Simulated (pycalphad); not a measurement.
# Effect of Si content in Zr-Si

All values are pycalphad results on the COST 507 light-alloy database (1999) (1 atm), not direct measurements. The database dates from 1999; later assessments differ in places, in temperatures and in the compounds included. Amounts are mole fractions of atoms. Kinetics are ignored, which matters at the lower temperatures.

```csv
alloy,liquidus (°C),first solid,solidus (°C),phases at 567 °C
Zr-6.666Si (wt.%),1906,SIZR2,1541,"SIZR3 0.75, hcp 0.25"
Zr-15.68Si (wt.%),2224,SI4ZR5,2182,"SI2ZR3 0.65, SIZR2 0.35"
Zr-28.54Si (wt.%),?,SIZR,?,?
Zr-48.42Si (wt.%),1869,SIZR,1361,"SI2ZR 0.74, diamond (Si) 0.26"
```

Complete the blanks.


- Zr-28.54Si (wt.%), liquidus (°C): 2187
- Zr-28.54Si (wt.%), solidus (°C): 1627
- Zr-28.54Si (wt.%), phases at 567 °C: SIZR 0.61, SI2ZR 0.39

Database names, with the compositions (at.%) that they take in these runs: SIZR2: Zr 67 Si 33; SIZR3: Zr 75 Si 25; SI2ZR3: Zr 60 Si 40; SIZR: Zr 50 Si 50; SI2ZR: Si 67 Zr 33.
